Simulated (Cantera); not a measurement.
# Premixed flame

A freely propagating, adiabatic, planar premixed flame of 13.7 % CH4, 21.1 % O2, 65.3 % N2, unburnt at 625 K and 660000 Pa; mixture-averaged transport, grid criteria slope 0.08 and curve 0.16, no radiation.

Model: GRI-Mech 3.0 (53 species, 325 reactions), integrated in Cantera. Burning velocities carry a grid error of a few per cent, more on coarse grids.

```tsv
z (mm)	T (K)	u (m/s)	x CH4	x O2	x C2H4	x CH2CO	x O	x H2O2
-0.226	626	0.789	0.136	0.210	1.42e-7	<1e-8	<1e-8	5.10e-8
-0.151	632	0.800	0.135	0.209	2.37e-6	1.96e-7	<1e-8	6.20e-7
-0.113	654	0.832	0.132	0.206	1.42e-5	1.41e-6	<1e-8	2.86e-6
-0.0753	774	0.998	0.122	0.195	0.000126	1.67e-5	1.54e-8	1.60e-5
-0.0377	1285	1.69	0.0806	0.144	0.00101	0.000192	6.20e-6	4.06e-5
-0.0188	1725	2.31	0.0433	0.0930	0.00181	0.000429	6.19e-5	1.14e-5
0	2114	2.86	0.0118	0.0409	0.000947	0.000315	0.000240	4.86e-6
0.0188	2299	3.11	0.00166	0.0132	8.85e-5	6.44e-5	0.000382	1.19e-6
0.0377	2357	3.18	0.000206	0.00427	3.08e-6	9.90e-6	0.000410	4.27e-7
0.0753	2393	3.22	5.62e-6	0.000946	<1e-8	3.49e-7	0.000319	1.94e-7
0.151	2422	3.25	3.87e-8	0.000368	<1e-8	<1e-8	0.000179	1.13e-7
0.301	2444	3.28	<1e-8	0.000172	<1e-8	<1e-8	8.65e-5	6.10e-8
0.603	2455	3.29	<1e-8	9.53e-5	<1e-8	<1e-8	4.96e-5	3.70e-8
```
x: mole fraction of selected species; z is measured from the peak of heat release.

| Quantity | Result |
|---|---|
| laminar burning velocity | 78.6 cm/s |
| thermal thickness | 0.0753 mm |
| peak x(C2H4) | 0.00183 |
| peak x(CH2CO) | 0.000461 |
| peak x(O) | 0.000412 |
| peak x(H2O2) | 4.29e-5 |
